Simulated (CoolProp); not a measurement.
1000 sccm (0 °C, 1 atm) of nitrogen bubbles through liquid acetone at 305 K and leaves saturated at a total pressure of 0.15 MPa (ideal gas phase). Each further row changes one setting.

Model: reference Helmholtz-energy equation of state, Lemmon 2006, in CoolProp. It is a short technical equation, of lower accuracy than the large ones.

```csv
case,vapour pressure (kPa),mole fraction of vapour,delivery (mg/min),delivery (sccm),change of delivery for a bath 1 K warmer (%)
as stated,41.0,0.273,?,376,?
bath temperature 310 K,?,0.334,?,501,?
total pressure 0.3 MPa,41.0,0.137,410,158,4.8
```

Problem. Complete the blanks.

Solution. 
- as stated, delivery (mg/min): 974
- as stated, change of delivery for a bath 1 K warmer (%): 5.8
- bath temperature 310 K, vapour pressure (kPa): 50.1
- bath temperature 310 K, delivery (mg/min): 1300
- bath temperature 310 K, change of delivery for a bath 1 K warmer (%): 6.1
